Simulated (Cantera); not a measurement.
Source: NASA polynomial tables (part measured, part estimated), evaluated in Cantera. Values are per mole of reaction as written; species without (g) are pure solids or liquids, kept so even where they would boil at 1 bar. TiC: taken at fixed stoichiometry.

7 TiCl2 + CCl4(g) = TiC + 6 TiCl3(g), with ΔH° = 283.9 kJ and ΔS° = 1003.4 J/K at 300 K.

Question: How far is the shortcut ΔG° ≈ ΔH°(300 K) − T·ΔS°(300 K) from the full temperature-dependent value at 498, 598, 698, 798, 898, 998, 1098, 1198 K?

Answer: 
```json
[
 {"T (K)": "498", "shortcut (kJ)": "-215.8", "full (kJ)": "-210.5", "difference (kJ)": "-5.3", "difference in log10 K": "0.55"},
 {"T (K)": "598", "shortcut (kJ)": "-316.1", "full (kJ)": "-305.1", "difference (kJ)": "-11.0", "difference in log10 K": "0.96"},
 {"T (K)": "698", "shortcut (kJ)": "-416.5", "full (kJ)": "-398.0", "difference (kJ)": "-18.5", "difference in log10 K": "1.38"},
 {"T (K)": "798", "shortcut (kJ)": "-516.8", "full (kJ)": "-489.3", "difference (kJ)": "-27.5", "difference in log10 K": "1.80"},
 {"T (K)": "898", "shortcut (kJ)": "-617.1", "full (kJ)": "-579.1", "difference (kJ)": "-38.0", "difference in log10 K": "2.21"},
 {"T (K)": "998", "shortcut (kJ)": "-717.5", "full (kJ)": "-667.5", "difference (kJ)": "-50.0", "difference in log10 K": "2.62"},
 {"T (K)": "1098", "shortcut (kJ)": "-817.8", "full (kJ)": "-754.4", "difference (kJ)": "-63.4", "difference in log10 K": "3.02"},
 {"T (K)": "1198", "shortcut (kJ)": "-918.2", "full (kJ)": "-839.9", "difference (kJ)": "-78.3", "difference in log10 K": "3.41"}
]
```
The shortcut ignores the heat-capacity change of the reaction.
